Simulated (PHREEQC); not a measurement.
**Hard or scaling water: speciation**

A solution holds 0.076 mol/kgw MgCl2, 0.0041 mol/kgw NaHCO3 and 0.00032 mol/kgw H4SiO4, at 25 °C. Closed to the air; pH follows from the charge balance.

Computed with PHREEQC (Pitzer model, pitzer.dat).

Each row changes one thing in this solution. This is a speciation only: nothing precipitates in the calculation.

```
case                                      pH  H3SiO4- (mol/kgw)  MgOH+ (mol/kgw)  SI of SiO2(a) (SiO2)  SI of Brucite (Mg(OH)2)
--------------------------------------  ----  -----------------  ---------------  --------------------  -----------------------
as made                                 7.60            3.29e-6          1.71e-6                 -0.82                    -3.52
diluted 100-fold with water             7.87            3.65e-8          7.45e-8                 -2.84                    -4.58
H4SiO4 from 0.00032 to 0.00016 mol/kgw  7.60            1.66e-6          1.72e-6                 -1.12                    -3.52
NaHCO3 left out                         6.47            2.48e-7          1.29e-7                 -0.81                    -5.77
H4SiO4 from 0.00032 to 0.00048 mol/kgw     …            4.91e-6          1.70e-6                 -0.64                    -3.53
NaHCO3 from 0.0041 to 0.00041 mol/kgw      …            2.80e-6          1.47e-6                 -0.82                        …
NaHCO3 from 0.0041 to 0.0082 mol/kgw    7.60            3.35e-6          1.73e-6                 -0.82                    -3.52
```

Task: Complete the blanks.

Result: 
- H4SiO4 from 0.00032 to 0.00048 mol/kgw, pH: 7.59
- NaHCO3 from 0.0041 to 0.00041 mol/kgw, pH: 7.53
- NaHCO3 from 0.0041 to 0.00041 mol/kgw, SI of Brucite (Mg(OH)2): -3.66

Some of these states are supersaturated (in Magnesite (slow to form), for instance).
